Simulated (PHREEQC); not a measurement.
Model water analysis in mg/L, 25 °C, pH 3.87, pe 12.1:

| constituent | mg/L |
|---|---|
| Na | 85.1 |
| K | 74.1 |
| Ca | 308 |
| Mg | 93.6 |
| Cl | 198 |
| S(6) as SO4 | 1060 |
| Cu(2) | 0.486 |
| Sr | 29.5 |

Valence states are taken as typed.

Equilibrium calculation in PHREEQC: ion-association model, wateq4f.dat.

| quantity | before | after |
|---|---|---|
| ionic strength (mol/kgw) | 0.0377 | 0.0490 |
| SO4-2 (mol/kgw) | 0.00749 | 0.00647 |
| Ca+2 (mol/kgw) | 0.00560 | 0.0120 |
| Mg+2 (mol/kgw) | 0.00266 | 0.00288 |
| CaSO4 (mol/kgw) | 0.00210 | 0.00339 |
| MgSO4 (mol/kgw) | 0.00120 | 0.000977 |
| SI of Gypsum (CaSO4:2H2O) | -0.39 | -0.18 |
| SI of Halite (NaCl) | -6.43 | -6.44 |

Task: Name the change that produced these shifts.
A) Cl from 198 to 594 mg/L
B) Ca from 308 to 616 mg/L
C) temperature from 25 to 75 °C at the same typed pH

Result: B, Ca from 308 to 616 mg/L

No solid was allowed to form. Some of these states are supersaturated (in Celestite, for instance).
